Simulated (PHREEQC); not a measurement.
Solution (20 °C): 0.19 mol SrCl2, 6.9e-05 mol Mg(NO3)2 and 0.0086 mol MgSO4 per kg of water. Closed to the air; pH follows from the charge balance.

The numbers come from PHREEQC with the ion-association model, phreeqc.dat.

Precipitation was switched off in this run.

Problem. Order these S species by the share of S that they hold, largest first: SrSO4, MgSO4, SO4-2.

Solution. SrSO4 (57 %), SO4-2 (39 %), MgSO4 (3.4 %)

The ionic strength is 0.584 mol/kgw. Examples of supersaturated solids here: Celestite. Others may be too. Complexes and solids missing from the database can't appear.
